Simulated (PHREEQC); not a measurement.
Consider water at 15 °C with 0.0029 mol/kgw NH4HF2, 0.00023 mol/kgw (NH4)2SiF6, 0.00015 mol/kgw H3PO4 and 0.0027 mol/kgw H2SO4. Closed to the air; pH follows from the charge balance.

Computed with PHREEQC (ion-association model, wateq4f.dat).

Give the saturation index SI = log(IAP/K) of Quartz (SiO2), SiO2(a) (SiO2), Chalcedony (SiO2), before anything precipitates. Which could form?

Quartz -2.53; SiO2(a) -3.87; Chalcedony -2.99. All of them are undersaturated. (pH 2.50.)

H3PO4, which wateq4f.dat lacks, is added to it with the constant of phreeqc.dat. SiF6-2 is the database's only silicon fluoride.
